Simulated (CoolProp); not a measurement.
A simple Rankine cycle with R1234ze(Z): condensing at 310.15 K, boiler at 2.96 MPa, turbine inlet 439 K, turbine efficiency 0.65, pump efficiency 0.6, no recuperator. Each further row changes one setting.

Computed with CoolProp (reference Helmholtz-energy equation of state, Akasaka 2019).

```tsv
case	thermal efficiency (%)	net work (kJ/kg)	heat in (kJ/kg)	turbine exit temperature (K)	volume ratio over the turbine
as stated	11.6	33.1	285	365.6	13.4
condensing temperature 302.15 K	12.6	37.1	295	360.3	17.4
boiler pressure 2.07 MPa	10.6	31.9	302	383.6	8.42
turbine efficiency 0.55	9.6	27.5	285	371.3	13.7
```
